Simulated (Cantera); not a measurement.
A closed system holds: 1 mol Al, 6.7 mol NH₃, 24 mol CO, held at 1825 K.

Cantera equilibrium calculation (NASA polynomials, part measured and part estimated; ideal gas, pure solids and liquids). Candidate condensed phases: Al, AlN, Al₂O₃, C, C₆H₆, C₇H₈, C₈H₁₈, H₂O; 148 gas species. Mutual solubility and eutectic melting of coexisting phases are not modelled. Gases not in the tables: Al(OH)₃. Equilibrium is a limit: real reactors are often held back by kinetics, nucleation or transport.

Which condensed phases are stable at each of these points (P (Pa)): 10, 48, 230, 1100, 5500, 26000, 130000, 620000, 3000000?


```
P (Pa)         condensed phases  Al condensed (%)
-------  ----------------------  ----------------
10                     gas only               0.0
48                     gas only               0.0
230                      AlN(s)              28.8
1100                     AlN(s)              90.6
5500          AlN(s) + Al₂O₃(s)              99.0
26000    Al₂O₃(s) + C(graphite)             100.0
130000   Al₂O₃(s) + C(graphite)             100.0
620000   Al₂O₃(s) + C(graphite)             100.0
3000000  Al₂O₃(s) + C(graphite)             100.0
```

From 10.0 Pa to 48.0 Pa nothing is condensed. From 230 Pa to 1100 Pa the condensed part is AlN(s). At 5500 Pa the condensed part is AlN(s) + Al₂O₃(s). From 26000 Pa to 3000000 Pa the condensed part is Al₂O₃(s) + C(graphite).
